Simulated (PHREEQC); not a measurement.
PHREEQC input (Pitzer model, pitzer.dat):

```
SOLUTION 1
  temp 25
  units mol/kgw
  pH 7 charge
  S(6) 0.06
  Mg 0.0642
  Cl 0.2384
  K 0.23
  B 0.026
END
USE solution 1
INCREMENTAL_REACTIONS false
REACTION 1
  H2O -1
  0 9.886 18.011 24.689 30.178 34.689 38.397 41.444
  43.949 46.007 47.699 49.089 50.232 51.172 51.944 52.578
  53.1 53.528 53.88 54.17 54.408 54.603 54.764 54.896
  55.005 moles
EQUILIBRIUM_PHASES 1
  Arcanite 0 0
  Bischofite 0 0
  Brucite 0 0
  Carnallite 0 0
  Epsomite 0 0
  Hexahydrite 0 0
  Kainite 0 0
  Kieserite 0 0
  Leonite 0 0
  Misenite 0 0
  Schoenite 0 0
  Sylvite 0 0
  Boric_acid,s 0 0
  KB5O8:4H2O 0 0
  K2B4O7:4H2O 0 0
  MgCl2_4H2O 0 0
SELECTED_OUTPUT 1
  -reset false
  -pH true
  -pe true
  -ionic_strength true
  -water true
  -activities H2O
  -totals B Cl K Mg S
  -molalities H+ K+ Mg+2 Cl- SO4-2 B(OH)3 OH- HSO4- B(OH)4- B3O3(OH)4-
    B4O5(OH)4-2 MgB(OH)4+ MgOH+
  -equilibrium_phases Arcanite Bischofite Brucite Carnallite Epsomite Hexahydrite Kainite Kieserite Leonite Misenite
    Schoenite Sylvite Boric_acid,s KB5O8:4H2O K2B4O7:4H2O MgCl2_4H2O
PRINT
  -reset false
END
```

Selected output (columns that matter, 23 of 25 rows; water left (kg) added in front):

```
water left (kg)	pH	mu	B	Cl	K	Mg	S	la_H2O	Arcanite	Kainite	Leonite	Schoenite	Sylvite	Boric_acid,s
1	5.4236	0.4826	0.026	0.2384	0.23	0.0642	0.06	-0.0040794	0	0	0	0	0	0
0.821894	5.3719	0.58718	0.031634	0.29006	0.27984	0.078112	0.073002	-0.0049444	0	0	0	0	0	0
0.675514	5.3174	0.71441	0.038489	0.35292	0.34048	0.095039	0.088821	-0.0059974	0	0	0	0	0	0
0.555203	5.2594	0.86922	0.04683	0.42939	0.41426	0.11563	0.10807	-0.0072817	0	0	0	0	0	0
0.456313	5.1973	1.0576	0.056978	0.52245	0.50404	0.14069	0.13149	-0.0088519	0	0	0	0	0	0
0.375043	5.1302	1.2868	0.069325	0.63566	0.61326	0.17118	0.15998	-0.010777	0	0	0	0	0	0
0.253345	4.9773	1.9049	0.10263	0.94101	0.90785	0.25341	0.23683	-0.016085	0	0	0	0	0	0
0.208215	4.8894	2.3178	0.12487	1.145	1.1046	0.30834	0.28816	-0.019744	0	0	0	0	0	0
0.171138	4.793	2.8199	0.15192	1.393	1.3439	0.37514	0.35059	-0.024341	0	0	0	0	0	0
0.140655	4.6875	3.431	0.18485	1.6949	1.6352	0.45644	0.42658	-0.03017	0	0	0	0	0	0
0.115613	4.5733	4.1742	0.22489	2.0621	1.9894	0.5553	0.51897	-0.03763	0	0	0	0	0	0
0.0950206	4.3941	4.7579	0.27362	2.5089	2.2066	0.67564	0.52448	-0.045572	0.010163	0	0	0	0	0
0.0780856	4.1771	5.3702	0.33297	3.0531	2.4054	0.82217	0.49836	-0.055455	0.021085	0	0	0	0	0
0.0641773	3.934	6.1163	0.40513	3.7147	2.6483	1.0004	0.46713	-0.068552	0.030021	0	0	0	0	0
0.0527552	3.6618	7.0299	0.49284	4.519	2.9478	1.2169	0.43137	-0.086079	0.037243	0	0	0	0	0
0.0433509	3.3786	8.0401	0.59976	5.2661	3.1663	1.4809	0.43108	-0.10558	0.041312	0	0	0	0.010111	0
0.0354374	3.1584	8.7945	0.73369	5.2995	2.9398	1.7587	0.57886	-0.11451	0.035736	0	0	0.0018755	0.050601	0
0.0215153	3.0715	9.0202	0.75013	5.3707	2.7802	1.8839	0.58862	-0.11878	0	0	0	0.023668	0.12285	0.0098606
0.0171015	2.9668	9.7477	0.61402	5.6329	2.2376	2.302	0.60436	-0.13288	0	0	0	0.024832	0.14207	0.015499
0.0135141	2.8154	10.896	0.48179	6.0446	1.6464	2.8623	0.66317	-0.15796	0	0	0	0.025519	0.15671	0.019489
0.0115126	2.6726	11.986	0.39878	6.4634	1.2515	3.3353	0.72935	-0.18539	0	0	0.025802	0	0.16399	0.021409
0.00890007	2.5586	12.799	0.3494	6.8233	1.0181	3.6709	0.7683	-0.20904	0	0.0098949	0.021634	0	0.16778	0.02289
0.00660028	2.5586	12.799	0.3494	6.8233	1.0181	3.6709	0.7683	-0.20904	0	0.025013	0.014958	0	0.16835	0.023694
```
